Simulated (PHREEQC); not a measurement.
0.26 mol of Quartz (SiO2) reacts with 1 kg of water at 40 °C by the database's rate law, with 2.7 m² per mol, salt factor 1. Oxygen is held at 0.21 atm. CO2 from the air is kept out. No other solid was allowed to form.

Base run: PHREEQC, ion-association model, phreeqc.dat. Each further column changes one thing. The table gives dissolved Si (mol/kgw).

```
time (s)     base  surface area ten times larger  temperature from 40 to 55 °C
--------  -------  -----------------------------  ----------------------------
20000     1.62e-9                        1.62e-8                       7.88e-9
50200     4.08e-9                        4.07e-8                       1.98e-8
126000    1.02e-8                        1.02e-7                       4.96e-8
317000    2.57e-8                        2.57e-7                       1.25e-7
796000    6.46e-8                        6.45e-7                       3.13e-7
1260000   1.02e-7                        1.02e-6                       4.96e-7
3170000   2.57e-7                        2.55e-6                       1.25e-6
7960000   6.45e-7                        6.34e-6                       3.12e-6
2.00e7    1.61e-6                        1.55e-5                       7.76e-6
```

Away from 25 °C the constants follow the database's enthalpies or fits; those with neither stay at their 25 °C values.
